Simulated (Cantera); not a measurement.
An adiabatic, constant-volume homogeneous reactor starts with C2H4 : O2 : N2 = 1 : 4.76 : 27.6 (molar parts), equivalence ratio 0.63, at 1500 K and 2.70 bar. Integrator tolerance rtol = 1e-08.

Detailed kinetics in Cantera: GRI-Mech 3.0 (53 species, 325 reactions). GRI-Mech 3.0 was tuned for natural gas; its chemistry of ethylene as a main component is partial and can be far from experiment.

What does this change do: initial temperature 1500 to 1200 K?


```tsv
quantity	before	after
time of steepest temperature rise	20.1 µs	0.606 ms
temperature at 3.00 s	2629 K	2446 K
equilibrium temperature	2629 K	2446 K
x(C2H4) at 3.00 s	<1e-12 (gas-phase equilibrium <1e-12)	<1e-12 (gas-phase equilibrium <1e-12)
x(O2) at 3.00 s	0.0470 (gas-phase equilibrium 0.0470)	0.0477 (gas-phase equilibrium 0.0477)
x(CH2CO) at 3.00 s	<1e-12 (gas-phase equilibrium <1e-12)	<1e-12 (gas-phase equilibrium <1e-12)
x(C2H2) at 3.00 s	<1e-12 (gas-phase equilibrium <1e-12)	<1e-12 (gas-phase equilibrium <1e-12)
x(OH) at 3.00 s	0.00729 (gas-phase equilibrium 0.00729)	0.00416 (gas-phase equilibrium 0.00416)
x(CO2) at 3.00 s	0.0517 (gas-phase equilibrium 0.0517)	0.0567 (gas-phase equilibrium 0.0567)
```

What does this change do: constant pressure in place of constant volume?


| quantity | before | after |
|---|---|---|
| time of steepest temperature rise | 20.1 µs | 21.2 µs |
| temperature at 3.00 s | 2629 K | 2444 K |
| equilibrium temperature | 2629 K | 2444 K |
| x(C2H4) at 3.00 s | <1e-12 (gas-phase equilibrium <1e-12) | <1e-12 (gas-phase equilibrium <1e-12) |
| x(O2) at 3.00 s | 0.0470 (gas-phase equilibrium 0.0470) | 0.0480 (gas-phase equilibrium 0.0480) |
| x(CH2CO) at 3.00 s | <1e-12 (gas-phase equilibrium <1e-12) | <1e-12 (gas-phase equilibrium <1e-12) |
| x(C2H2) at 3.00 s | <1e-12 (gas-phase equilibrium <1e-12) | <1e-12 (gas-phase equilibrium <1e-12) |
| x(OH) at 3.00 s | 0.00729 (gas-phase equilibrium 0.00729) | 0.00491 (gas-phase equilibrium 0.00491) |
| x(CO2) at 3.00 s | 0.0517 (gas-phase equilibrium 0.0517) | 0.0554 (gas-phase equilibrium 0.0554) |
